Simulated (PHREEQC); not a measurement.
PHREEQC input (ion-association model, wateq4f.dat):

```
SOLUTION 1
  temp 65
  units mol/kgw
  pH 7 charge
  I 0.28
  K 0.28
  S(6) 0.00018
  N(-3) 0.00036
  Br 0.00074
  Ca 0.00037
END
```

Output (species under 1e-12 mol/kgw left out):

```
Initial solution 1.

-----------------------------Solution composition------------------------------

	Elements           Molality       Moles

	Br                7.400e-04   7.400e-04
	Ca                3.700e-04   3.700e-04
	I                 2.800e-01   2.800e-01
	K                 2.800e-01   2.800e-01
	N(-3)             3.600e-04   3.600e-04
	S(6)              1.800e-04   1.800e-04

----------------------------Description of solution----------------------------

                                       pH  =   5.916      Charge balance
                                       pe  =   4.000
                        Activity of water  =   0.990
                 Ionic strength (mol/kgw)  =   2.815e-01
                       Mass of water (kg)  =   1.000e+00
                 Total alkalinity (eq/kg)  =   1.460e-13
                       Temperature (°C)  =  65.00
                  Electrical balance (eq)  =   2.574e-12
 Percent error, 100*(Cat-|An|)/(Cat+|An|)  =   0.00
                               Iterations  =   5
                                  Total H  = 1.110139e+02
                                  Total O  = 5.550694e+01

----------------------------Distribution of species----------------------------

                                               Log       Log       Log    mole V
   Species          Molality    Activity  Molality  Activity     Gamma  cm³/mol

   H+              1.574e-06   1.215e-06    -5.803    -5.916    -0.113      0.00
   OH-             1.487e-07   9.814e-08    -6.828    -7.008    -0.180     (0)
   H2O             5.551e+01   9.905e-01     1.744    -0.004     0.000     18.37
Br            7.400e-04
   Br-             7.400e-04   5.303e-04    -3.131    -3.275    -0.145     (0)
Ca            3.700e-04
   Ca+2            3.694e-04   9.866e-05    -3.433    -4.006    -0.573     (0)
   CaSO4           5.974e-07   6.374e-07    -6.224    -6.196     0.028     (0)
   CaOH+           1.850e-11   1.335e-11   -10.733   -10.874    -0.142     (0)
   CaHSO4+         1.227e-11   8.792e-12   -10.911   -11.056    -0.145     (0)
I             2.800e-01
   I-              2.800e-01   2.007e-01    -0.553    -0.698    -0.145     (0)
K             2.800e-01
   K+              2.799e-01   1.866e-01    -0.553    -0.729    -0.176     (0)
   KSO4-           7.968e-05   5.650e-05    -4.099    -4.248    -0.149     (0)
N(-3)         3.600e-04
   NH4+            3.585e-04   2.569e-04    -3.446    -3.590    -0.145     (0)
   NH3             1.436e-06   1.436e-06    -5.843    -5.843     0.000     (0)
   NH4SO4-         1.101e-07   7.708e-08    -6.958    -7.113    -0.155     (0)
S(6)          1.800e-04
   SO4-2           9.960e-05   2.329e-05    -4.002    -4.633    -0.631     (0)
   KSO4-           7.968e-05   5.650e-05    -4.099    -4.248    -0.149     (0)
   CaSO4           5.974e-07   6.374e-07    -6.224    -6.196     0.028     (0)
   NH4SO4-         1.101e-07   7.708e-08    -6.958    -7.113    -0.155     (0)
   HSO4-           1.078e-08   7.412e-09    -7.967    -8.130    -0.163     (0)
   CaHSO4+         1.227e-11   8.792e-12   -10.911   -11.056    -0.145     (0)

------------------------------Saturation indices-------------------------------

  Phase               SI** log IAP   log K(338 K,   1 atm)

  Gypsum           -3.97     -8.65   -4.67  CaSO4:2H2O
  H2(g)           -19.83    -23.13   -3.30  H2
  H2O(g)           -0.60     -0.00    0.60  H2O
  NH3(g)           -6.90     -5.84    1.06  NH3
  O2(g)           -31.66    -34.74   -3.08  O2
  Portlandite     -12.30      7.82   20.11  Ca(OH)2

**For a gas, SI = log10(fugacity). Fugacity = pressure * phi / 1 atm.
  For ideal gases, phi = 1.
```

No solid was allowed to form. Complexes and solids missing from the database can't appear. At this temperature some constants are extrapolated from 25 °C, and those without enthalpy data are left unchanged. Rows of some solids may be left out of the saturation table. The pe isn't typed and stays at its default of 4, so the indices of metals, sulfur and redox gases mean little. Solids whose constants lack an enthalpy keep their 25 °C log K in the table.
